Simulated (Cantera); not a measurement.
What does this Cantera script print?

```python
import numpy as np
import cantera as ct

gas = ct.Solution("gri30.yaml")
gas.TPX = 600, 1000000, {'C2H6': 1, 'O2': 2.69, 'N2': 10.1}
inlet = ct.Reservoir(gas, clone=True)
gas.equilibrate("HP")  # start burning
reactor = ct.IdealGasConstPressureReactor(gas, energy="on", clone=False)
exhaust = ct.Reservoir(gas, clone=True)
tau = [0.079, 0.026, 0.0086, 0.0028, 0.00093, 0.00031, 0.0001, 3.3e-05, 1.1e-05][0]
for a, b in ((inlet, reactor), (reactor, exhaust)):
    ct.MassFlowController(a, b, mdot=lambda t: reactor.mass / tau)
net = ct.ReactorNet([reactor])
show = ['C2H6', 'O2', 'C2H4', 'HCN', 'CH3']

rows = []
print(f"{'tau/s':>10s}{'T/K':>9s}" + "".join(f"{s:>11s}" for s in show))
for tau in [0.079, 0.026, 0.0086, 0.0028, 0.00093, 0.00031, 0.0001, 3.3e-05, 1.1e-05]:
    net.initial_time = 0.0
    net.advance(30 * tau)
    before = gas.X
    net.advance(40 * tau)
    drift = np.max(np.abs(gas.X - before) / (gas.X + 1e-9))
    rows.append([gas.T, *gas[show].X, drift])
    print(f"{tau:10.3e}{gas.T:9.1f}" + "".join(f"{x:11.3e}" for x in gas[show].X))
```

Output:

```
     tau/s      T/K       C2H6         O2       C2H4        HCN        CH3
 7.900e-02   2330.2  7.016e-08  3.124e-05  1.365e-07  1.250e-06  3.669e-06
 2.600e-02   2328.4  2.075e-07  6.071e-05  4.041e-07  3.502e-06  9.331e-06
 8.600e-03   2325.0  5.962e-07  1.302e-04  1.151e-06  8.734e-06  2.099e-05
 2.800e-03   2318.8  1.683e-06  2.867e-04  3.144e-06  1.887e-05  4.236e-05
 9.300e-04   2308.5  4.514e-06  6.152e-04  7.888e-06  3.535e-05  7.806e-05
 3.100e-04   2291.8  1.195e-05  1.320e-03  1.906e-05  6.100e-05  1.443e-04
 1.000e-04   2262.8  3.421e-05  3.031e-03  5.019e-05  9.935e-05  2.981e-04
 3.300e-05   2201.6  1.179e-04  7.985e-03  1.737e-04  1.250e-04  7.175e-04
 1.100e-05    600.0  7.252e-02  1.951e-01 -1.336e-16 -6.416e-19  2.335e-22
```

Detailed kinetics in Cantera: GRI-Mech 3.0 (53 species, 325 reactions).
